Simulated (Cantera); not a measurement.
Stirred combustor or abatement burner

A perfectly stirred reactor is fed with 4.32 % C2H6, 20.2 % O2, 75.5 % N2, at 1.20 bar; it is adiabatic with a 775 K inlet, and is followed from long to short residence time, starting on the burning branch (τ in s: 0.14, 0.047, 0.016, 0.0056, 0.002, 0.00067, 0.00023, 8.1e-05, 2.8e-05, 9.7e-06, 3.3e-06).

Model: GRI-Mech 3.0 (53 species, 325 reactions), integrated in Cantera.

| τ (s) | T (K) | x C2H6 | x O2 | x N2O | x H2O2 | x NO2 | x CH2O |
|---|---|---|---|---|---|---|---|
| 0.14 | 2278 | 8.72e-8 | 0.0479 | 4.27e-7 | 1.23e-7 | 2.38e-6 | 1.46e-7 |
| 0.047 | 2275 | 2.51e-7 | 0.0489 | 4.32e-7 | 1.23e-7 | 1.38e-6 | 3.99e-7 |
| 0.016 | 2262 | 6.97e-7 | 0.0498 | 4.32e-7 | 1.23e-7 | 6.74e-7 | 9.86e-7 |
| 0.0056 | 2232 | 1.81e-6 | 0.0510 | 4.21e-7 | 1.31e-7 | 2.96e-7 | 2.15e-6 |
| 0.0020 | 2182 | 4.48e-6 | 0.0526 | 3.80e-7 | 1.57e-7 | 1.16e-7 | 4.55e-6 |
| 0.00067 | 2110 | 1.16e-5 | 0.0549 | 3.24e-7 | 2.10e-7 | 4.18e-8 | 1.07e-5 |
| 0.00023 | 2027 | 3.09e-5 | 0.0580 | 2.75e-7 | 2.91e-7 | 1.74e-8 | 2.68e-5 |
| 8.1e-5 | 1935 | 9.37e-5 | 0.0637 | 2.30e-7 | 4.10e-7 | 8.29e-9 | 7.52e-5 |
| 2.8e-5 | 775 | 0.0432 | 0.202 | <1e-12 | <1e-12 | <1e-12 | <1e-12 |
| 9.7e-6 | 775 | 0.0432 | 0.202 | <1e-12 | <1e-12 | <1e-12 | <1e-12 |
| 3.3e-6 | 775 | 0.0432 | 0.202 | <1e-12 | <1e-12 | <1e-12 | <1e-12 |
x: mole fraction; the columns are a selection and need not sum to one.
